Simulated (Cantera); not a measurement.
Premixed flame

A freely propagating, adiabatic, planar premixed flame of 4.46 % C₂H₆, 20.0 % O₂, 75.5 % N₂, equivalence ratio 0.78, unburnt at 300 K and 1.09 atm; mixture-averaged transport, grid criteria slope 0.08 and curve 0.16, no radiation.

Model: GRI-Mech 3.0 (53 species, 325 reactions), integrated in Cantera. Burning velocities carry a grid error of a few per cent, more on coarse grids.

```json
[
 {"z (mm)": "-1.29", "T (K)": "300", "u (m/s)": "0.296", "x C₂H₆": "0.0446", "x O₂": "0.200", "x C₂H₂": "<1e-8", "x CH₂": "<1e-8", "x N₂O": "<1e-8", "x NO₂": "<1e-8"},
 {"z (mm)": "-0.862", "T (K)": "302", "u (m/s)": "0.298", "x C₂H₆": "0.0446", "x O₂": "0.200", "x C₂H₂": "6.27e-8", "x CH₂": "<1e-8", "x N₂O": "<1e-8", "x NO₂": "<1e-8"},
 {"z (mm)": "-0.646", "T (K)": "309", "u (m/s)": "0.306", "x C₂H₆": "0.0445", "x O₂": "0.199", "x C₂H₂": "4.63e-7", "x CH₂": "<1e-8", "x N₂O": "<1e-8", "x NO₂": "<1e-8"},
 {"z (mm)": "-0.431", "T (K)": "374", "u (m/s)": "0.372", "x C₂H₆": "0.0434", "x O₂": "0.194", "x C₂H₂": "6.37e-6", "x CH₂": "<1e-8", "x N₂O": "<1e-8", "x NO₂": "8.24e-8"},
 {"z (mm)": "-0.215", "T (K)": "774", "u (m/s)": "0.783", "x C₂H₆": "0.0316", "x O₂": "0.159", "x C₂H₂": "7.06e-5", "x CH₂": "<1e-8", "x N₂O": "2.30e-8", "x NO₂": "4.25e-7"},
 {"z (mm)": "-0.108", "T (K)": "1168", "u (m/s)": "1.20", "x C₂H₆": "0.0148", "x O₂": "0.122", "x C₂H₂": "0.000165", "x CH₂": "8.83e-7", "x N₂O": "5.65e-8", "x NO₂": "1.72e-7"},
 {"z (mm)": "0", "T (K)": "1543", "u (m/s)": "1.60", "x C₂H₆": "0.00106", "x O₂": "0.0813", "x C₂H₂": "0.000237", "x CH₂": "1.87e-5", "x N₂O": "1.16e-7", "x NO₂": "1.20e-8"},
 {"z (mm)": "0.108", "T (K)": "1688", "u (m/s)": "1.74", "x C₂H₆": "1.96e-6", "x O₂": "0.0609", "x C₂H₂": "2.29e-5", "x CH₂": "2.86e-6", "x N₂O": "1.99e-7", "x NO₂": "<1e-8"},
 {"z (mm)": "0.215", "T (K)": "1746", "u (m/s)": "1.80", "x C₂H₆": "<1e-8", "x O₂": "0.0539", "x C₂H₂": "4.58e-7", "x CH₂": "1.05e-7", "x N₂O": "2.55e-7", "x NO₂": "<1e-8"},
 {"z (mm)": "0.431", "T (K)": "1820", "u (m/s)": "1.86", "x C₂H₆": "<1e-8", "x O₂": "0.0490", "x C₂H₂": "<1e-8", "x CH₂": "<1e-8", "x N₂O": "2.97e-7", "x NO₂": "<1e-8"},
 {"z (mm)": "0.862", "T (K)": "1897", "u (m/s)": "1.93", "x C₂H₆": "<1e-8", "x O₂": "0.0459", "x C₂H₂": "<1e-8", "x CH₂": "<1e-8", "x N₂O": "3.43e-7", "x NO₂": "<1e-8"},
 {"z (mm)": "1.72", "T (K)": "1958", "u (m/s)": "1.99", "x C₂H₆": "<1e-8", "x O₂": "0.0439", "x C₂H₂": "<1e-8", "x CH₂": "<1e-8", "x N₂O": "3.95e-7", "x NO₂": "<1e-8"},
 {"z (mm)": "3.45", "T (K)": "1994", "u (m/s)": "2.02", "x C₂H₆": "<1e-8", "x O₂": "0.0429", "x C₂H₂": "<1e-8", "x CH₂": "<1e-8", "x N₂O": "3.70e-7", "x NO₂": "1.34e-8"}
]
```
x: mole fraction of selected species; z is measured from the peak of heat release.

| Quantity | Value |
|---|---|
| laminar burning velocity | 29.6 cm/s |
| thermal thickness | 0.431 mm |
| peak x(C₂H₂) | 0.000252 |
| peak x(CH₂) | 1.88e-5 |
| grid points | 137 |
